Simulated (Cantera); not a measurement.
## Reactions in the system H-N-O-V

Source: NASA polynomial tables (part measured, part estimated), evaluated in Cantera. Values are per mole of reaction as written; species without (g) are pure solids or liquids, kept so even where they would boil at 1 bar. VN, VO: taken at fixed stoichiometry.

OH(g) + V ⇌ H(g) + VO

```csv
T (K),ΔH° (kJ),ΔS° (J/K),ΔG° (kJ),log10 K,condensed phases
873,-243.5,-41.6,-207.1,12.39,"V(s), VO(s)"
1023,-240.5,-38.4,-201.1,10.27,"V(s), VO(s)"
1173,-237.3,-35.6,-195.6,8.71,"V(s), VO(s)"
1323,-234.2,-33.0,-190.5,7.52,"V(s), VO(s)"
1473,-231.0,-30.8,-185.7,6.58,"V(s), VO(s)"
1623,-227.8,-28.7,-181.2,5.83,"V(s), VO(s)"
1773,-224.6,-26.8,-177.1,5.22,"V(s), VO(s)"
1923,-221.4,-25.1,-173.2,4.70,"V(s), VO(s)"
2073,-164.0,2.8,-169.8,4.28,"V(s), VO(l)"
```

4 VN + V₂O₄ ⇌ 6 V + 4 NO(g)

| T (K) | ΔH° (kJ) | ΔS° (J/K) | ΔG° (kJ) | log10 K | condensed phases |
|---|---|---|---|---|---|
| 873 | 2626.3 | 694.8 | 2019.7 | -120.84 | VN(s), V₂O₄(s), V(s) |
| 1023 | 2617.6 | 685.7 | 1916.2 | -97.84 | VN(s), V₂O₄(s), V(s) |
| 1173 | 2608.7 | 677.5 | 1813.9 | -80.77 | VN(s), V₂O₄(s), V(s) |
| 1323 | 2599.9 | 670.5 | 1712.8 | -67.63 | VN(s), V₂O₄(s), V(s) |
| 1473 | 2591.3 | 664.3 | 1612.8 | -57.19 | VN(s), V₂O₄(s), V(s) |
| 1623 | 2583.0 | 658.9 | 1513.5 | -48.71 | VN(s), V₂O₄(s), V(s) |
| 1773 | 2575.0 | 654.3 | 1415.0 | -41.69 | VN(s), V₂O₄(s), V(s) |
| 1923 | 2451.9 | 586.6 | 1323.8 | -35.96 | VN(s), V₂O₄(l), V(s) |
| 2073 | 2440.4 | 580.9 | 1236.3 | -31.15 | VN(s), V₂O₄(l), V(s) |

N₂O(g) + V₂O₅ ⇌ 2 VN + 6 O(g)

```
T (K)  ΔH° (kJ)  ΔS° (J/K)  ΔG° (kJ)  log10 K  condensed phases
-----  --------  ---------  --------  -------  ----------------
873      2535.6      705.0    1920.1  -114.89    V₂O₅(s), VN(s)
1023     2469.7      635.2    1819.9   -92.92    V₂O₅(l), VN(s)
1173     2467.9      633.5    1724.8   -76.80    V₂O₅(l), VN(s)
1323     2466.4      632.3    1629.8   -64.35    V₂O₅(l), VN(s)
1473     2465.2      631.5    1535.1   -54.43    V₂O₅(l), VN(s)
1623     2464.3      630.9    1440.4   -46.36    V₂O₅(l), VN(s)
1773     2463.8      630.6    1345.8   -39.65    V₂O₅(l), VN(s)
1923     2463.6      630.4    1251.2   -33.99    V₂O₅(l), VN(s)
2073     2463.7      630.5    1156.7   -29.14    V₂O₅(l), VN(s)
```
